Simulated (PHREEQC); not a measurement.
Part of a PHREEQC output (ion-association model, wateq4f.dat) (species under 1e-09 mol/kgw left out):

```
Initial solution 1.

-----------------------------Solution composition------------------------------

	Elements           Molality       Moles

	Ca                7.750e-03   7.750e-03
	Cl                9.690e-03   9.690e-03
	Cu(2)             9.850e-06   9.850e-06
	Fe(3)             1.050e-05   1.050e-05
	K                 6.950e-09   6.950e-09
	Mg                2.170e-03   2.170e-03
	Mn(2)             2.820e-04   2.820e-04
	Na                4.390e-02   4.390e-02
	S(6)              3.990e-02   3.990e-02

----------------------------Description of solution----------------------------

                                       pH  =   1.900
                                       pe  =  12.700
                        Activity of water  =   0.998
                 Ionic strength (mol/kgw)  =   8.795e-02
                       Mass of water (kg)  =   1.000e+00
                 Total alkalinity (eq/kg)  =  -3.349e-02
                       Temperature (°C)  =  51.00
                  Electrical balance (eq)  =   8.333e-03
 Percent error, 100*(Cat-|An|)/(Cat+|An|)  =   6.34
                               Iterations  =   7
                                  Total H  = 1.110459e+02
                                  Total O  = 5.566582e+01

----------------------------Distribution of species----------------------------

                                               Log       Log       Log    mole V
   Species          Molality    Activity  Molality  Activity     Gamma  cm³/mol

   H+              1.528e-02   1.259e-02    -1.816    -1.900    -0.084      0.00
   H2O             5.551e+01   9.981e-01     1.744    -0.001     0.000     18.24
Ca            7.750e-03
   Ca+2            4.672e-03   1.814e-03    -2.330    -2.741    -0.411     (0)
   CaSO4           2.691e-03   2.746e-03    -2.570    -2.561     0.009     (0)
   CaHSO4+         3.867e-04   3.013e-04    -3.413    -3.521    -0.108     (0)
Cl            9.690e-03
   Cl-             9.687e-03   7.404e-03    -2.014    -2.131    -0.117     (0)
   MnCl+           2.578e-06   2.018e-06    -5.589    -5.695    -0.106     (0)
   CuCl+           2.045e-07   1.574e-07    -6.689    -6.803    -0.114     (0)
   FeCl+2          7.040e-08   2.643e-08    -7.152    -7.578    -0.425     (0)
   MnCl2           6.391e-09   6.522e-09    -8.194    -8.186     0.009     (0)
Cu(2)         9.850e-06
   Cu+2            6.137e-06   2.448e-06    -5.212    -5.611    -0.399     (0)
   CuSO4           3.507e-06   3.579e-06    -5.455    -5.446     0.009     (0)
   CuCl+           2.045e-07   1.574e-07    -6.689    -6.803    -0.114     (0)
Fe(3)         1.050e-05
   FeSO4+          7.996e-06   6.259e-06    -5.097    -5.204    -0.106     (0)
   Fe(SO4)2-       1.171e-06   9.125e-07    -5.931    -6.040    -0.108     (0)
   FeHSO4+2        6.273e-07   2.311e-07    -6.203    -6.636    -0.434     (0)
   Fe+3            3.166e-07   5.539e-08    -6.499    -7.257    -0.757     (0)
   FeOH+2          3.087e-07   1.159e-07    -6.510    -6.936    -0.425     (0)
   FeCl+2          7.040e-08   2.643e-08    -7.152    -7.578    -0.425     (0)
   Fe(OH)2+        9.566e-09   7.536e-09    -8.019    -8.123    -0.104     (0)
K             6.950e-09
   K+              6.539e-09   4.998e-09    -8.184    -8.301    -0.117     (0)
Mg            2.170e-03
   MgSO4           1.107e-03   1.130e-03    -2.956    -2.947     0.009     (0)
   Mg+2            1.063e-03   4.288e-04    -2.973    -3.368    -0.394     (0)
Mn(2)         2.820e-04
   Mn+2            1.677e-04   6.691e-05    -3.775    -4.174    -0.399     (0)
   MnSO4           1.117e-04   1.140e-04    -3.952    -3.943     0.009     (0)
   MnCl+           2.578e-06   2.018e-06    -5.589    -5.695    -0.106     (0)
   MnCl2           6.391e-09   6.522e-09    -8.194    -8.186     0.009     (0)
Na            4.390e-02
   Na+             4.241e-02   3.313e-02    -1.373    -1.480    -0.107     (0)
   NaSO4-          1.489e-03   1.173e-03    -2.827    -2.931    -0.104     (0)
S(6)          3.990e-02
   HSO4-           1.780e-02   1.382e-02    -1.750    -1.860    -0.110     (0)
   SO4-2           1.630e-02   6.070e-03    -1.788    -2.217    -0.429     (0)
   CaSO4           2.691e-03   2.746e-03    -2.570    -2.561     0.009     (0)
   NaSO4-          1.489e-03   1.173e-03    -2.827    -2.931    -0.104     (0)
   MgSO4           1.107e-03   1.130e-03    -2.956    -2.947     0.009     (0)
   CaHSO4+         3.867e-04   3.013e-04    -3.413    -3.521    -0.108     (0)
   MnSO4           1.117e-04   1.140e-04    -3.952    -3.943     0.009     (0)
   FeSO4+          7.996e-06   6.259e-06    -5.097    -5.204    -0.106     (0)
   CuSO4           3.507e-06   3.579e-06    -5.455    -5.446     0.009     (0)
   Fe(SO4)2-       1.171e-06   9.125e-07    -5.931    -6.040    -0.108     (0)
   FeHSO4+2        6.273e-07   2.311e-07    -6.203    -6.636    -0.434     (0)

------------------------------Saturation indices-------------------------------

  Phase               SI** log IAP   log K(324 K,   1 atm)

  Antlerite       -19.74    -11.45    8.29  Cu3(OH)4SO4
  Atacamite       -13.90     -7.66    6.24  Cu2(OH)3Cl
  Birnessite      -14.78     28.82   43.60  MnO2
  Brochantite     -28.61    -13.27   15.34  Cu4(OH)6SO4
  Brucite         -14.82      0.43   15.25  Mg(OH)2
  Chalcanthite     -5.28     -7.83   -2.56  CuSO4:5H2O
  Cu(OH)2          -9.56     -1.81    7.74  Cu(OH)2
  CuOCuSO4        -19.08     -9.64    9.44  CuO:CuSO4
  CuSO4            -9.77     -7.83    1.94  CuSO4
  Epsomite         -3.62     -5.59   -1.97  MgSO4:7H2O
  Fe(OH)2.7Cl.3     0.27     -2.77   -3.04  Fe(OH)2.7Cl0.3
  Fe(OH)3(a)       -6.45     -1.56    4.89  Fe(OH)3
  Goethite          0.29     -1.56   -1.85  FeOOH
  Gypsum           -0.34     -4.96   -4.62  CaSO4:2H2O
  H2(g)           -29.20    -32.45   -3.25  H2
  H2O(g)           -0.89     -0.00    0.89  H2O
  Halite           -5.25     -3.61    1.64  NaCl
  Hausmannite     -27.04     28.07   55.11  Mn3O4
  Hematite          2.71     -3.12   -5.82  Fe2O3
  Jarosite(ss)    -11.79    -21.62   -9.83  (K0.77Na0.03H0.2)Fe3(SO4)2(OH)6
  Jarosite-K      -12.06    -23.11  -11.05  KFe3(SO4)2(OH)6
  Jarosite-Na      -8.88    -16.29   -7.41  NaFe3(SO4)2(OH)6
  JarositeH        -8.08    -16.71   -8.63  (H3O)Fe3(SO4)2(OH)6
  Langite         -27.73    -13.27   14.46  Cu4(OH)6SO4:H2O
  Maghemite        -9.50     -3.12    6.39  Fe2O3
  Manganite       -11.12     14.22   25.34  MnOOH
  Melanothallite  -12.88     -9.87    3.01  CuCl2
  Mirabilite       -5.19     -5.18    0.00  Na2SO4:10H2O
  MnCl2:4H2O      -12.17     -8.44    3.73  MnCl2:4H2O
  MnSO4            -8.15     -6.39    1.76  MnSO4
  Nsutite         -13.74     28.82   42.56  MnO2
  O2(g)           -16.72    -19.76   -3.03  O2
  Portlandite     -19.92      1.06   20.98  Ca(OH)2
  Pyrochroite     -15.58     -0.38   15.20  Mn(OH)2
  Pyrolusite       -8.73     28.82   37.55  MnO2
  Tenorite         -8.54     -1.81    6.72  CuO
  Thenardite       -4.96     -5.18   -0.21  Na2SO4

**For a gas, SI = log10(fugacity). Fugacity = pressure * phi / 1 atm.
  For ideal gases, phi = 1.
```

**Question.** What share of the Ca does its main species hold, and what mean charge does dissolved Ca carry?

**Answer.** Ca+2 holds 60 % of the Ca; over all its species the charge per Ca is 1.26.

This is a speciation only: nothing precipitates in the calculation. Saturation is exceeded, for instance for Hematite (slow to form), Goethite (slow to form); the values hold only as long as no solid forms. At this temperature some constants are extrapolated from 25 °C, and those without enthalpy data are left unchanged. Rows of some solids may be left out of the saturation table. Solids whose constants lack an enthalpy keep their 25 °C log K in the table.
